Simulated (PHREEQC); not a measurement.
## Acid mine or pickling water (model solution)

Model water analysis in mg/L, 85 °C, pH 2.2, pe 8.5: Na 1650; K 13.4; Ca 43.1; Mg 49.9; Cl 712; S(6) as SO4 5260; Al 433; Si as SiO2 1.94.

Na is adjusted to close the charge balance.
Valence states are taken as typed.

Computed with PHREEQC (ion-association model, phreeqc.dat).

**Question.** Give the saturation index SI = log(IAP/K) of Halite (NaCl), Gibbsite (Al(OH)3), Chalcedony (SiO2), Al(OH)3(a) (Al(OH)3), before anything precipitates. Which could form?

**Answer.** Halite -4.89; Gibbsite -2.26; Chalcedony -1.50; Al(OH)3(a) -4.50. All of them are undersaturated. (pH 2.20.)

At this temperature some constants are extrapolated from 25 °C, and those without enthalpy data are left unchanged.
